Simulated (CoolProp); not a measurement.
A single-stage vapour-compression cycle with the fluid: evaporating at 301.15 K (dew point), condensing at 321.15 K (bubble point), superheat 5 K, subcooling 0 K, compressor efficiency 0.7, no pressure losses. The same conditions are run with several fluids, on thermodynamics alone (safety and materials aside).

Model: reference Helmholtz-energy equation of state of each fluid (R1336mzz(Z): McLinden 2020; 1-butene: Lemmon 2005; R1336mzz(E): Akasaka 2023; R407C: Lemmon 2003; hydrogen sulfide: Lemmon 2006; CF3OCH3 (HFE-143m): Akasaka 2012), in CoolProp. Blends and air are pseudo-pure fits.

```csv
fluid,cooling COP,pressure ratio,discharge temperature (K),refrigerating effect (kJ/kg),volumetric capacity (kJ/m³)
R1336mzz(Z),9.67,2.03,(withheld),(withheld),815
1-butene,9.61,1.74,330.7,318,(withheld)
R1336mzz(E),9.40,1.89,325.3,(withheld),1830
R407C,(withheld),1.90,342.4,153,7070
hydrogen sulfide,8.89,1.57,353.1,369,13100
CF3OCH3 (HFE-143m),9.18,(withheld),330.0,150,4370
```

Problem. Fill in the missing entries.

Solution. 
- R1336mzz(Z), discharge temperature (K): 325.6
- R1336mzz(Z), refrigerating effect (kJ/kg): 147
- 1-butene, volumetric capacity (kJ/m³): 2490
- R1336mzz(E), refrigerating effect (kJ/kg): 122
- R407C, cooling COP: 6.89
- CF3OCH3 (HFE-143m), pressure ratio: 1.71
